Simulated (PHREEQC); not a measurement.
## Polishing slurry liquid

Consider water at 25 °C with 0.95 mmol/kgw K2CO3, 12 mmol/kgw KNO3 and 16 mmol/kgw KH2PO4. Closed to the air; pH follows from the charge balance.

Equilibrium calculation in PHREEQC: ion-association model, wateq4f.dat.

Each row changes one thing in this solution. No solid was allowed to form.

```json
[
 {"case": "as made", "pH": "6.02", "ionic strength (mol/kgw)": "0.0314", "CO2 (mol/kgw)": "0.000614", "HCO3- (mol/kgw)": "0.000336", "CO3-2 (mol/kgw)": "2.64e-8"},
 {"case": "temperature from 25 to 40 °C", "pH": "5.98", "ionic strength (mol/kgw)": "0.0314", "CO2 (mol/kgw)": "0.000607", "HCO3- (mol/kgw)": "0.000343", "CO3-2 (mol/kgw)": "3.18e-8"},
 {"case": "KH2PO4 from 0.016 to 0.16 mol/kgw", "pH": "4.90", "ionic strength (mol/kgw)": "0.176", "CO2 (mol/kgw)": "0.000906", "HCO3- (mol/kgw)": "4.41e-5", "CO3-2 (mol/kgw)": "3.85e-10"},
 {"case": "diluted 2-fold with water", "pH": "6.07", "ionic strength (mol/kgw)": "0.0157", "CO2 (mol/kgw)": "0.000298", "HCO3- (mol/kgw)": "0.000177", "CO3-2 (mol/kgw)": "1.40e-8"},
 {"case": "KH2PO4 left out", "pH": "10.46", "ionic strength (mol/kgw)": "0.0145", "CO2 (mol/kgw)": "2.26e-8", "HCO3- (mol/kgw)": "0.000326", "CO3-2 (mol/kgw)": "0.000624"},
 {"case": "diluted 100-fold with water", "pH": "6.21", "ionic strength (mol/kgw)": "0.000315", "CO2 (mol/kgw)": "5.46e-6", "HCO3- (mol/kgw)": "4.05e-6", "CO3-2 (mol/kgw)": "3.29e-10"},
 {"case": "0.00073 mol/kgw HF added", "pH": "5.78", "ionic strength (mol/kgw)": "0.0308", "CO2 (mol/kgw)": "0.000721", "HCO3- (mol/kgw)": "0.000229", "CO3-2 (mol/kgw)": "1.05e-8"},
 {"case": "diluted 5-fold with water", "pH": "6.12", "ionic strength (mol/kgw)": "0.00628", "CO2 (mol/kgw)": "0.000116", "HCO3- (mol/kgw)": "7.41e-5", "CO3-2 (mol/kgw)": "5.87e-9"},
 {"case": "KNO3 replaced by KCl at the same molality", "pH": "6.02", "ionic strength (mol/kgw)": "0.0314", "CO2 (mol/kgw)": "0.000614", "HCO3- (mol/kgw)": "0.000336", "CO3-2 (mol/kgw)": "2.64e-8"}
]
```

H3PO4, which wateq4f.dat lacks, is added to it with the constant of phreeqc.dat. At this temperature some constants are extrapolated from 25 °C, and those without enthalpy data are left unchanged.
